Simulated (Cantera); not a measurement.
**Silicon etching in halogen gases: Si + HBr + N₂**

Charge: 1 mol Si, 1.4 mol HBr, 0.96 mol N₂, at 0.100 bar.

Method: chemical equilibrium by Gibbs-energy minimisation in Cantera with the NASA 1993 tables (ideal gas, pure condensed phases). Candidate condensed phases: Br₂, Si, Si₃N₄; 28 gas species. N₂ is the only nitrogen source here; it is nearly inert below about 1500 K, so the nitride shown seldom forms there in practice. The tables' values for SiBr₃ are old estimates; treat these amounts as uncertain. The numbers say what is thermodynamically allowed, not how fast it happens.

```
T (K)  log p HBr  log p N₂  log p H₂  log p SiBr₄  log p SiBr₂  log p SiBr₃  n Si₃N₄(s)
-----  ---------  --------  --------  -----------  -----------  -----------  ----------
750        -1.30     -1.63     -1.75        -2.06       -11.64        -8.60       0.285
850        -1.29     -1.63     -1.77        -2.07        -9.38        -7.22       0.287
950        -1.29     -1.63     -1.78        -2.08        -7.60        -6.13       0.288
1050       -1.28     -1.63     -1.79        -2.09        -6.17        -5.25       0.289
1150       -1.28     -1.64     -1.80        -2.10        -4.99        -4.52       0.289
1250       -1.28     -1.64     -1.80        -2.11        -4.01        -3.92       0.289
1350       -1.28     -1.64     -1.80        -2.14        -3.19        -3.43       0.287
1450       -1.30     -1.63     -1.80        -2.25        -2.52        -3.06       0.279
1550       -1.35     -1.60     -1.78        -2.55        -2.06        -2.91       0.256
```
log p: log10 of the partial pressure in bar; n: condensed amount in mol.

From 750 K to 1550 K the condensed part is Si₃N₄(s). The main Si-bearing gas is SiBr₄ at 750 K and SiBr₂ at 1550 K.
